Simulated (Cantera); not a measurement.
An adiabatic, constant-pressure homogeneous reactor starts with C₃H₈ : O₂ : N₂ : H₂O = 1 : 9.26 : 31.5 : 3.2 (molar parts), equivalence ratio 0.54, at 1325 K and 0.849 atm. Integrator tolerance rtol = 1e-08.

Model: GRI-Mech 3.0 (53 species, 325 reactions), integrated in Cantera. GRI-Mech 3.0 was tuned for natural gas; its chemistry of propane as a main component is partial and can be far from experiment.

### Question
What does this change do: 0.78 parts H2 added?

### Answer
| quantity | before | after |
|---|---|---|
| time of steepest temperature rise | 0.670 ms | 0.479 ms |
| temperature at 9.00 s | 2343 K | 2399 K |
| equilibrium temperature | 2343 K | 2399 K |
| x(C₃H₈) at 9.00 s | <1e-12 (gas-phase equilibrium <1e-12) | <1e-12 (gas-phase equilibrium <1e-12) |
| x(O₂) at 9.00 s | 0.0864 (gas-phase equilibrium 0.0864) | 0.0772 (gas-phase equilibrium 0.0772) |
| x(H₂O) at 9.00 s | 0.150 (gas-phase equilibrium 0.150) | 0.163 (gas-phase equilibrium 0.163) |
| x(CH₂) at 9.00 s | <1e-12 (gas-phase equilibrium <1e-12) | <1e-12 (gas-phase equilibrium <1e-12) |
| x(H₂O₂) at 9.00 s | 2.01e-7 (gas-phase equilibrium 2.01e-7) | 2.36e-7 (gas-phase equilibrium 2.36e-7) |
| x(CH₂CO) at 9.00 s | <1e-12 (gas-phase equilibrium <1e-12) | <1e-12 (gas-phase equilibrium <1e-12) |
| x(HCO) at 9.00 s | 2.67e-10 (gas-phase equilibrium 2.67e-10) | 5.72e-10 (gas-phase equilibrium 5.72e-10) |

### Question
What does this change do: pressure from 0.849 atm to 9.87 atm?

### Answer
| quantity | before | after |
|---|---|---|
| time of steepest temperature rise | 0.670 ms | 0.186 ms |
| temperature at 9.00 s | 2343 K | 2385 K |
| equilibrium temperature | 2343 K | 2385 K |
| x(C₃H₈) at 9.00 s | <1e-12 (gas-phase equilibrium <1e-12) | <1e-12 (gas-phase equilibrium <1e-12) |
| x(O₂) at 9.00 s | 0.0864 (gas-phase equilibrium 0.0864) | 0.0861 (gas-phase equilibrium 0.0861) |
| x(H₂O) at 9.00 s | 0.150 (gas-phase equilibrium 0.150) | 0.153 (gas-phase equilibrium 0.153) |
| x(CH₂) at 9.00 s | <1e-12 (gas-phase equilibrium <1e-12) | <1e-12 (gas-phase equilibrium <1e-12) |
| x(H₂O₂) at 9.00 s | 2.01e-7 (gas-phase equilibrium 2.01e-7) | 7.71e-7 (gas-phase equilibrium 7.71e-7) |
| x(CH₂CO) at 9.00 s | <1e-12 (gas-phase equilibrium <1e-12) | <1e-12 (gas-phase equilibrium <1e-12) |
| x(HCO) at 9.00 s | 2.67e-10 (gas-phase equilibrium 2.67e-10) | 2.51e-10 (gas-phase equilibrium 2.51e-10) |

### Question
What does this change do: 1.3 parts CO2 added?

### Answer
| quantity | before | after |
|---|---|---|
| time of steepest temperature rise | 0.670 ms | 0.687 ms |
| temperature at 9.00 s | 2343 K | 2308 K |
| equilibrium temperature | 2343 K | 2308 K |
| x(C₃H₈) at 9.00 s | <1e-12 (gas-phase equilibrium <1e-12) | <1e-12 (gas-phase equilibrium <1e-12) |
| x(O₂) at 9.00 s | 0.0864 (gas-phase equilibrium 0.0864) | 0.0849 (gas-phase equilibrium 0.0849) |
| x(H₂O) at 9.00 s | 0.150 (gas-phase equilibrium 0.150) | 0.146 (gas-phase equilibrium 0.146) |
| x(CH₂) at 9.00 s | <1e-12 (gas-phase equilibrium <1e-12) | <1e-12 (gas-phase equilibrium <1e-12) |
| x(H₂O₂) at 9.00 s | 2.01e-7 (gas-phase equilibrium 2.01e-7) | 1.78e-7 (gas-phase equilibrium 1.78e-7) |
| x(CH₂CO) at 9.00 s | <1e-12 (gas-phase equilibrium <1e-12) | <1e-12 (gas-phase equilibrium <1e-12) |
| x(HCO) at 9.00 s | 2.67e-10 (gas-phase equilibrium 2.67e-10) | 2.45e-10 (gas-phase equilibrium 2.45e-10) |
